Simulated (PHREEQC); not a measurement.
0.34 g of hydrous ferric oxide (600 m²/g; 0.2 weak and 0.005 strong sites per Fe, Dzombak-Morel constants, diffuse double layer) in 1 kg of water with 0.005 mol/kgw of an inert sodium salt and 0.0009 mmol/kgw Na2HAsO4, 0.017 mmol/kgw NaAsO2 and 0.0027 mmol/kgw PbCl2, at 25 °C; the pH is set by adding NaOH or the inert anion's acid. No oxygen is let in. No CO2 enters from the air. No solid was allowed to form.

The series has 13 steps of pH, from 3 to 11.

Computed with PHREEQC (ion-association model, wateq4f.dat).

Task: Near which pH is half of the As sorbed, and on which side is more sorbed?

Result: Near pH 3.1, with more sorbed at higher pH.

Task: Near which pH is half of the Pb sorbed, and on which side is more sorbed?

Result: Near pH 3.9, with more sorbed at higher pH.

The database has no arsenate complexes of Pb. The oxide is taken as insoluble; below pH 4 it would dissolve.
